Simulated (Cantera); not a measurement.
An isothermal, constant-pressure homogeneous reactor starts with CH4 : CO2 : H2 = 1 : 11 : 0.26 (molar parts), at 1750 K and 20300 Torr.

Detailed kinetics in Cantera: GRI-Mech 3.0 (53 species, 325 reactions). The pressure lies above the range GRI-Mech 3.0 was tuned for (to about 10 atm).

One state of this run: x CH4 = 0.0759; x CO2 = 0.890; x H2 = 0.0212; x H2O2 = 1.26e-12; x CO = 0.00540; x CH2CO = 4.38e-7. x: mole fraction; the columns are a selection and need not sum to one.

Q: Which value of t (s) does it belong to?
A. 0.462
B. 0.000953
C. 0.0984
D. 9.38e-5

A: D, 9.38e-5
